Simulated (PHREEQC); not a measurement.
PHREEQC input (ion-association model, phreeqc.dat):

```
SOLUTION 1
  temp 21
  units mmol/kgw
  pH 7 charge
  F 1.68
  N(-3) 0.28
END
```

Output (species under 1e-10 mol/kgw left out):

```
Initial solution 1.

-----------------------------Solution composition------------------------------

	Elements           Molality       Moles

	F                 1.680e-03   1.680e-03
	N(-3)             2.800e-04   2.800e-04

----------------------------Description of solution----------------------------

                                       pH  =   3.210      Charge balance
                                       pe  =   4.000
    Specific Conductance (µS/cm,  21°C)  = 261
                        Density (g/cm³)  =   0.99802
                               Volume (L)  =   1.00203
                        Activity of water  =   1.000
                 Ionic strength (mol/kgw)  =   9.169e-04
                       Mass of water (kg)  =   1.000e+00
                 Total alkalinity (eq/kg)  =  -1.400e-03
                       Temperature (°C)  =  21.00
                  Electrical balance (eq)  =  -1.055e-16
 Percent error, 100*(Cat-|An|)/(Cat+|An|)  =  -0.00
                               Iterations  =   7
                                  Total H  = 1.110150e+02
                                  Total O  = 5.550622e+01

----------------------------Distribution of species----------------------------

                                               Log       Log       Log    mole V
   Species          Molality    Activity  Molality  Activity     Gamma  cm³/mol

   H+              6.369e-04   6.165e-04    -3.196    -3.210    -0.014      0.00
   H2O             5.551e+01   1.000e+00     1.744    -0.000     0.000     18.05
F             1.680e-03
   F-              9.143e-04   8.836e-04    -3.039    -3.054    -0.015     -1.37
   HF              7.606e-04   7.607e-04    -3.119    -3.119     0.000     12.31
   HF2-            2.582e-06   2.495e-06    -5.588    -5.603    -0.015     21.86
N(-3)         2.800e-04
   NH4+            2.800e-04   2.705e-04    -3.553    -3.568    -0.015     17.83
   NH3             1.877e-10   1.877e-10    -9.727    -9.726     0.000     24.24

------------------------------Saturation indices-------------------------------

  Phase               SI** log IAP   log K(294 K,   1 atm)

  H2(g)           -14.46    -17.55   -3.09  H2
  H2O(g)           -1.61     -0.00    1.61  H2O
  NH3(g)          -11.61     -9.73    1.88  NH3
  O2(g)           -55.72    -58.58   -2.86  O2

**For a gas, SI = log10(fugacity). Fugacity = pressure * phi / 1 atm.
  For ideal gases, phi = 1.
```

No solid was allowed to form. Rows of some solids may be left out of the saturation table. The pe isn't typed and stays at its default of 4, so the indices of metals, sulfur and redox gases mean little.
